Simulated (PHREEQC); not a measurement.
## Brackish or sea water: speciation

Model water analysis in mg/kgw, 20 °C, pH 6.86:

```
constituent         mg/kgw
------------------  ------
Na                    2620
K                      635
Ca                     163
Mg                     468
Cl                    4050
S(6) as SO4           2430
Alkalinity as HCO3     831
B                    0.194
Br                    1.47
Ba                    2.75
```

Valence states are taken as typed.

Computed with PHREEQC (Pitzer model, pitzer.dat).

No solid was allowed to form.

Question: Estimate the specific conductance.

Answer: specific conductance 14800 µS/cm.

Question: In which forms is C present?

Answer: HCO3- 81 %, CO2 19 % of the C.

Examples of supersaturated solids here: Barite. Others may be too. Species that the database lacks are ignored.
